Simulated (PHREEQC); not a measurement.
Predominance of Cd at 25 °C: total Cd 0.0001 mol/kgw, in an inert sodium salt; pH is set by adding NaOH or an inert acid, and the ionic strength runs from 0.0016 to 0.53 mol/kgw over the map. No CO2 enters from the air. The second axis is log10 of total C(4) in mol/kgw; Cd is present as Cd, under 0.21 atm of O2. Solids allowed: Cd(OH)2, Otavite. Others were left out.  Each point names the form that holds most of the Cd.

Model: ion-association model, wateq4f.dat, run in PHREEQC.

Problem. At log total C(4) = -3, how does the predominant form change with pH (grid from 4 to 13, step 0.56)?

Solution. Cd+2 at pH 4 to 5.69; Otavite (solid) at pH 6.25 to 10.75; Cd(OH)2 (solid) at pH 11.31 to 13.

Problem. At log total C(4) = -4.33, how does the predominant form change with pH (grid from 4 to 13, step 0.56)?

Solution. Cd+2 at pH 4 to 8.5; Otavite (solid) at pH 9.06; Cd(OH)2 (solid) at pH 9.62 to 13.

Phases and species missing from the database can't appear, and slow reactions may keep a real system off this map.
